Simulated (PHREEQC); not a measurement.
Consider water at 25 °C with 0.16 mol CdCl2, 0.0011 mol NaOH and 0.00011 mol MnSO4 per kg of water. Closed to the air; pH follows from the charge balance.

The numbers come from PHREEQC with the ion-association model, wateq4f.dat.

Problem. Give the saturation index SI = log(IAP/K) of Pyrochroite (Mn(OH)2), Halite (NaCl), CdOHCl (CdOHCl), Cd(OH)2 (Cd(OH)2), before anything precipitates. Which could form?

Solution. Pyrochroite -4.61; Halite -5.64; CdOHCl +0.93; Cd(OH)2 -0.68. Supersaturated: CdOHCl. (pH 7.55.)
